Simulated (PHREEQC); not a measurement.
0.18 g of hydrous ferric oxide (600 m²/g; 0.2 weak and 0.005 strong sites per Fe, Dzombak-Morel constants, diffuse double layer) in 1 kg of water with 0.005 mol/kgw of an inert sodium salt, at 25 °C; the pH is set by adding NaOH or the inert anion's acid. Oxygen alone is held at its pressure in air (log pO2 = -0.68). The system is closed to CO2. Precipitation was switched off in this run.

Base run: PHREEQC, ion-association model, wateq4f.dat. Each further column changes one thing. The table gives surface charge σ (C/m²).

```
pH      base  background salt from 0.005 to 0.0005 mol/kgw  oxide from 0.18 to 0.9 g/kgw  0.0015 mol/kgw MgCl2 added
----  ------  --------------------------------------------  ----------------------------  --------------------------
3      0.303                                    (withheld)                         0.307                       0.323
4.33   0.148                                         0.073                         0.151                       0.176
5      0.090                                         0.039                         0.092                       0.112
5.67   0.051                                         0.020                         0.052                  (withheld)
7      0.013                                         0.004                         0.013                       0.017
8.33  -0.002                                    (withheld)                        -0.002                       0.009
9     -0.009                                        -0.003                        -0.009                       0.009
9.67  -0.021                                        -0.008                        -0.022                       0.009
11    -0.081                                    (withheld)                        -0.082                       0.008
```

### Question
Fill in the missing entries.

### Answer

- 3, background salt from 0.005 to 0.0005 mol/kgw: 0.242
- 5.67, 0.0015 mol/kgw MgCl2 added: 0.065
- 8.33, background salt from 0.005 to 0.0005 mol/kgw: -0.001
- 11, background salt from 0.005 to 0.0005 mol/kgw: -0.049

The oxide is taken as insoluble; below pH 4 it would dissolve. In at least one series the solution becomes supersaturated in solids that the run did not let form, among them Brucite.
